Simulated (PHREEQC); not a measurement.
Solution (30 °C): 1.9 mmol/kgw HF, 11 mmol/kgw NH4F and 5.8 mmol/kgw H2SiF6. Closed to the air; pH follows from the charge balance.

Model: ion-association model, phreeqc.dat, run in PHREEQC.

Task: Give the saturation index SI = log(IAP/K) of Chalcedony (SiO2), SiO2(a) (SiO2), Quartz (SiO2), before anything precipitates. Which could form?

Result: Chalcedony -2.82; SiO2(a) -3.64; Quartz -2.40. All of them are undersaturated. (pH 2.54.)

SiF6-2 is the database's only silicon fluoride.
